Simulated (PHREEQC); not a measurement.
PHREEQC input (ion-association model, phreeqc.dat):

```
SOLUTION 1
  temp 40
  units mmol/kgw
  pH 7 charge
END
USE solution 1
INCREMENTAL_REACTIONS true
KINETICS 1
  Quartz
    -formula SiO2
    -m0 0.25
    -parms 0.33 1
  -steps 1.25e+06 1.25e+06 1.25e+06 1.25e+06 1.25e+06 1.25e+06 1.25e+06 1.25e+06 1.25e+06 1.25e+06 1.25e+06 1.25e+06 1.25e+06 1.25e+06 1.25e+06 1.25e+06
  -cvode true
EQUILIBRIUM_PHASES 1
  O2(g) -0.68 10
SELECTED_OUTPUT 1
  -reset false
  -pH true
  -pe true
  -ionic_strength true
  -water true
  -kinetic_reactants Quartz
  -totals Si
  -molalities H+ H4SiO4 OH- O2 H3SiO4- H2SiO4-2
  -saturation_indices Quartz
PRINT
  -reset false
END
```

Selected output (columns that matter, 16 of 16 rows; time (s) added in front):

```
time (s)	pH	mu	Si	m_H+	m_H4SiO4	m_OH-	si_Quartz	dk_Quartz
1.25e+06	6.7667	1.7121e-07	1.1924e-08	1.7121e-07	1.1907e-08	1.7119e-07	-4.1541	-1.1924e-08
2.5e+06	6.7667	1.7121e-07	2.3847e-08	1.7122e-07	2.3814e-08	1.7118e-07	-3.8531	-1.1923e-08
3.75e+06	6.7667	1.7122e-07	3.5769e-08	1.7122e-07	3.572e-08	1.7117e-07	-3.677	-1.1922e-08
5e+06	6.7666	1.7123e-07	4.7691e-08	1.7123e-07	4.7625e-08	1.7117e-07	-3.5521	-1.1921e-08
6.25e+06	6.7666	1.7124e-07	5.9612e-08	1.7124e-07	5.9529e-08	1.7116e-07	-3.4552	-1.1921e-08
7.5e+06	6.7666	1.7125e-07	7.1531e-08	1.7125e-07	7.1432e-08	1.7115e-07	-3.376	-1.192e-08
8.75e+06	6.7666	1.7126e-07	8.345e-08	1.7126e-07	8.3335e-08	1.7114e-07	-3.3091	-1.1919e-08
1e+07	6.7665	1.7126e-07	9.5368e-08	1.7126e-07	9.5237e-08	1.7113e-07	-3.2511	-1.1918e-08
1.125e+07	6.7665	1.7127e-07	1.0729e-07	1.7127e-07	1.0714e-07	1.7112e-07	-3.2	-1.1917e-08
1.25e+07	6.7665	1.7128e-07	1.192e-07	1.7128e-07	1.1904e-07	1.7112e-07	-3.1542	-1.1916e-08
1.375e+07	6.7665	1.7129e-07	1.3112e-07	1.7129e-07	1.3094e-07	1.7111e-07	-3.1128	-1.1916e-08
1.5e+07	6.7665	1.713e-07	1.4303e-07	1.713e-07	1.4283e-07	1.711e-07	-3.0751	-1.1915e-08
1.625e+07	6.7664	1.7131e-07	1.5495e-07	1.7131e-07	1.5473e-07	1.7109e-07	-3.0403	-1.1914e-08
1.75e+07	6.7664	1.7131e-07	1.6686e-07	1.7131e-07	1.6663e-07	1.7108e-07	-3.0081	-1.1913e-08
1.875e+07	6.7664	1.7132e-07	1.7877e-07	1.7132e-07	1.7852e-07	1.7108e-07	-2.9782	-1.1912e-08
2e+07	6.7664	1.7133e-07	1.9068e-07	1.7133e-07	1.9042e-07	1.7107e-07	-2.9502	-1.1911e-08
```

Complexes and solids missing from the database can't appear. Away from 25 °C the constants follow the database's enthalpies or fits; those with neither stay at their 25 °C values.
